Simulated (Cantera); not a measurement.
Feed: 1 mol Ti(NMe2)4, 1.6 mol CH4, 6 mol H2, 0.68 mol NH3, held at 1627 °C and 375 Torr.

Cantera equilibrium calculation (NASA polynomials, part measured and part estimated; ideal gas, pure solids and liquids). Candidate condensed phases: C, C6H6, C7H8, C8H18, Ti, TiC, TiN; 93 gas species. The feed counts by its element totals alone. TiC: taken at fixed stoichiometry. Rates play no part.

Base state: H2 0.902, N2 0.0938, HCN 0.00283, H 0.00107, C2H2 (acetylene) 0.000344, CH4 0.000228, HNC 0.000133 (mole fractions); condensed: C(graphite) + TiC(s).

**Question.** What changes in the equilibrium state with this change: temperature from 1627 °C to 877 °C?

**Answer.** 
| species | before | after |
|---|---|---|
| H2 | 0.902 | 0.913 |
| N2 | 0.0938 | 0.0772 |
| CH4 | 0.000228 | 0.00975 |
| H | 0.00107 | 1.01e-7 |
| C2H2 (acetylene) | 0.000344 | 3.53e-8 |
| HNC | 0.000133 | 4.25e-8 |
| C(graphite), mol | 8.50 | 9.37 |
| TiC(s), mol | 1.00 | 0 |
| TiN(s), mol | 0 | 1.00 |
TiN: taken at fixed stoichiometry.

**Question.** What changes in the equilibrium state with this change: temperature from 1627 °C to 1427 °C?

**Answer.** 
| species | before | after |
|---|---|---|
| H2 | 0.902 | 0.903 |
| N2 | 0.0938 | 0.0948 |
| HCN | 0.00283 | 0.00107 |
| H | 0.00107 | 0.000198 |
| C2H2 (acetylene) | 0.000344 | 6.63e-5 |
| HNC | 0.000133 | 3.21e-5 |
| CH4 | 0.000228 | 0.000447 |
| C(graphite), mol | 8.50 | 8.56 |
| TiC(s), mol | 1.00 | 1.00 |

**Question.** What changes in the equilibrium state with this change: pressure from 375 Torr to 1.00 Torr?

**Answer.** 
```json
[
 {"species": "H2", "before": "0.902", "after": "0.883"},
 {"species": "N2", "before": "0.0938", "after": "0.0928"},
 {"species": "H", "before": "0.00107", "after": "0.0204"},
 {"species": "CH4", "before": "0.000228", "after": "5.85e-7"},
 {"species": "C2H2 (acetylene)", "before": "0.000344", "after": "0.000337"},
 {"species": "C(graphite), mol", "before": "8.50", "after": "8.51"},
 {"species": "TiC(s), mol", "before": "1.00", "after": "1.000"}
]
```
